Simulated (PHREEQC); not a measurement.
# Acid mine or pickling water: an equilibrium model

A made-up water analysis in mg/L, 20 °C, pH 4.09, pe 11.9:

| constituent | mg/L |
|---|---|
| Na | 150 |
| K | 5.37 |
| Ca | 731 |
| Mg | 152 |
| Cl | 619 |
| S(6) as SO4 | 1920 |
| Pb | 276 |
| Zn | 76.6 |
| Cu(2) | 3.08 |
| Cd | 2.6 |
| Ba | 2.75 |

Valence states are taken as typed.

Equilibrium calculation in PHREEQC: ion-association model, phreeqc.dat.

Each row changes one thing in this solution. No solid was allowed to form.

```
case                                               ionic strength (mol/kgw)  Ca+2 (mol/kgw)  SO4-2 (mol/kgw)  CaSO4 (mol/kgw)  Mg+2 (mol/kgw)  MgSO4 (mol/kgw)  SI of Gypsum (CaSO4:2H2O)  SI of Anglesite (PbSO4)
-------------------------------------------------  ------------------------  --------------  ---------------  ---------------  --------------  ---------------  -------------------------  -----------------------
as made                                                              0.0748          0.0135           0.0120          0.00480         0.00436          0.00192                      +0.04                    +1.86
temperature from 20 to 10 °C at the same typed pH                    0.0765          0.0136           0.0124          0.00467         0.00465          0.00163                      +0.07                    +1.94
all concentrations times 2 at the same typed pH                       0.141          0.0257           0.0217                ?               ?          0.00443                      +0.40                    +2.17
Ca from 731 to 366 mg/L                                              0.0626         0.00635           0.0135          0.00281         0.00405                ?                      -0.20                        ?
```

Q: Some entries are withheld; supply them.

A: 
- all concentrations times 2 at the same typed pH, CaSO4 (mol/kgw): 0.0110
- all concentrations times 2 at the same typed pH, Mg+2 (mol/kgw): 0.00817
- Ca from 731 to 366 mg/L, MgSO4 (mol/kgw): 0.00222
- Ca from 731 to 366 mg/L, SI of Anglesite (PbSO4): +1.90

Some of these states are supersaturated (in Barite, Anglesite, for instance). At this temperature some constants are extrapolated from 25 °C, and those without enthalpy data are left unchanged.
